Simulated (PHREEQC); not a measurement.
Predominance of As at 25 °C: total As 0.0001 mol/kgw, in an inert sodium salt; pH is set by adding NaOH or an inert acid, and the ionic strength runs from 0.0013 to 0.14 mol/kgw over the map. No CO2 enters from the air. The second axis is pe, inside the stability field of water, with full redox equilibrium. Solids allowed: Arsenolite, As_native. Others were left out.  Each point names the form that holds most of the As.

The numbers come from PHREEQC with the ion-association model, wateq4f.dat.

### Question
Which form predominates at each of these points? (1) pH 1, pe 13 (Eh 0.77 V); (2) pH 10, pe 0 (Eh 0.00 V); (3) pH 4, pe 13 (Eh 0.77 V).

### Answer
(1) H3AsO4 (aq); (2) HAsO4-2; (3) H2AsO4-.

Phases and species missing from the database can't appear, and slow reactions may keep a real system off this map.
